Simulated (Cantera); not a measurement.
Predominance diagram of Li at 750 K against the partial pressures of N2 and Cl2 (log10, bar). Source: NASA polynomial tables (part measured, part estimated), evaluated in Cantera. Candidates: Li(l), LiCl(s), Li3N(s). Only these pure phases compete in this equilibrium. 

Question: Which phase is stable at these pairs, and which metal-bearing vapour leads over it? (-18.8, -51); (-5.2, 1); (-18.8, -39.4); (-2.1, -39.4); (-12.5, -45.2); (0, -16.3); (-20.9, -4.8)

Answer: 
```tsv
log p(N2)	log p(Cl2)	phase	chief vapour	log p (bar)
-18.8	-51	Li(l)	Li	-5.6
-5.2	1	LiCl(s)	Li2Cl2	-6.7
-18.8	-39.4	LiCl(s)	Li2Cl2	-6.7
-2.1	-39.4	LiCl(s)	Li2Cl2	-6.7
-12.5	-45.2	LiCl(s)	Li2Cl2	-6.7
0	-16.3	LiCl(s)	Li2Cl2	-6.7
-20.9	-4.8	LiCl(s)	Li2Cl2	-6.7
```
